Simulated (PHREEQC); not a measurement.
Predominance of As at 25 °C: total As 0.0006 mol/kgw, Br 0.0018, Cl 0.0053, in an inert sodium salt; pH is set by adding NaOH or an inert acid, and the ionic strength runs from 0.024 to 0.16 mol/kgw over the map. No CO2 enters from the air. The second axis is pe, inside the stability field of water, with full redox equilibrium. Only these solids could form: Arsenolite, As_native.  Each point names the form that holds most of the As.

Model: ion-association model, wateq4f.dat, run in PHREEQC.

Which form predominates at each of these points? (1) pH 8, pe 0.5 (Eh 0.03 V); (2) pH 4, pe -2.5 (Eh -0.15 V); (3) pH 1, pe 5 (Eh 0.30 V); (4) pH 1, pe 17 (Eh 1.01 V); (5) pH 13, pe -2.5 (Eh -0.15 V); (6) pH 1, pe 0.5 (Eh 0.03 V); (7) pH 4, pe 9.5 (Eh 0.56 V).

(1) HAsO4-2; (2) As_native (solid); (3) H3AsO3 (aq); (4) H3AsO4 (aq); (5) AsO4-3; (6) As_native (solid); (7) H2AsO4-.

Phases and species missing from the database can't appear, and slow reactions may keep a real system off this map.  Bromine and chlorine redox is not in the database.
